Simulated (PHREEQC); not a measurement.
TMAH is added in steps, without added water, to 1 kg of water holding 0.11 mol HF, 5.9e-05 mol NH4F, 0.00037 mol H2SiF6 and 0.0021 mol H2SO4, at 45 °C. Oxygen alone is held at its pressure in air (log pO2 = -0.68). No CO2 enters from the air. Solids allowed: SiO2(a). Others were left out.

Base run: PHREEQC, ion-association model, phreeqc.dat. Each further column changes one thing. The table gives pH.

```tsv
TMAH added (mol)	base	H2SO4 from 0.0021 to 0.0105 mol/kgw	0.029 mol/kgw H3PO4 added	H2SO4 from 0.0021 to 0.00105 mol/kgw	no solid may form
0	2.00	1.76	…	2.03	2.00
0.021	2.51	2.17	…	2.55	2.51
0.0385	2.86	2.54	2.46	2.90	2.86
0.0595	3.24	2.94	…	3.28	3.24
0.0805	3.63	3.30	3.13	3.67	3.63
0.1015	4.19	3.71	3.48	4.28	4.19
0.119	10.60	4.21	3.84	10.89	10.60
0.14	11.62	…	…	11.66	11.62
```

Fill in the missing entries.


- 0, 0.029 mol/kgw H3PO4 added: 1.82
- 0.021, 0.029 mol/kgw H3PO4 added: 2.16
- 0.0595, 0.029 mol/kgw H3PO4 added: 2.80
- 0.14, H2SO4 from 0.0021 to 0.0105 mol/kgw: 11.06
- 0.14, 0.029 mol/kgw H3PO4 added: 4.75

(CH3)4N+ isn't in the database: it is added as a free cation with an ion size of 4 Å. Away from 25 °C the constants follow the database's enthalpies or fits; those with neither stay at their 25 °C values. SiF6-2 is the database's only silicon fluoride.
